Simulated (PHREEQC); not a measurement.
PHREEQC input (ion-association model, phreeqc.dat):

```
SOLUTION 1
  temp 20
  units mmol/kgw
  pH 7 charge
  N(5) 9.6
  Ca 4.8
END
```

Output (species under 1e-08 mol/kgw left out):

```
Initial solution 1.

-----------------------------Solution composition------------------------------

	Elements           Molality       Moles

	Ca                4.800e-03   4.800e-03
	N(5)              9.600e-03   9.600e-03

----------------------------Description of solution----------------------------

                                       pH  =   7.063      Charge balance
                                       pe  =   4.000
    Specific Conductance (µS/cm,  20°C)  = 991
                        Density (g/cm³)  =   0.99880
                               Volume (L)  =   1.00199
                        Activity of water  =   1.000
                 Ionic strength (mol/kgw)  =   1.440e-02
                       Mass of water (kg)  =   1.000e+00
                 Total alkalinity (eq/kg)  =   3.353e-18
                       Temperature (°C)  =  20.00
                  Electrical balance (eq)  =  -6.190e-12
 Percent error, 100*(Cat-|An|)/(Cat+|An|)  =  -0.00
                               Iterations  =   3
                                  Total H  = 1.110124e+02
                                  Total O  = 5.553502e+01

----------------------------Distribution of species----------------------------

                                               Log       Log       Log    mole V
   Species          Molality    Activity  Molality  Activity     Gamma  cm³/mol

   H+              9.595e-08   8.654e-08    -7.018    -7.063    -0.045      0.00
   OH-             8.942e-08   7.908e-08    -7.049    -7.102    -0.053     -4.23
   H2O             5.551e+01   9.998e-01     1.744    -0.000     0.000     18.05
Ca            4.800e-03
   Ca+2            4.800e-03   3.025e-03    -2.319    -2.519    -0.200    -17.95
N(5)          9.600e-03
   NO3-            9.600e-03   8.472e-03    -2.018    -2.072    -0.054     29.06

------------------------------Saturation indices-------------------------------

  Phase               SI** log IAP   log K(293 K,   1 atm)

  H2(g)           -22.17    -25.25   -3.09  H2
  H2O(g)           -1.63     -0.00    1.63  H2O
  O2(g)           -40.66    -43.51   -2.85  O2

**For a gas, SI = log10(fugacity). Fugacity = pressure * phi / 1 atm.
  For ideal gases, phi = 1.
```

Precipitation was switched off in this run. Complexes and solids missing from the database can't appear. Rows of some solids may be left out of the saturation table. The pe isn't typed and stays at its default of 4, so the indices of metals, sulfur and redox gases mean little.
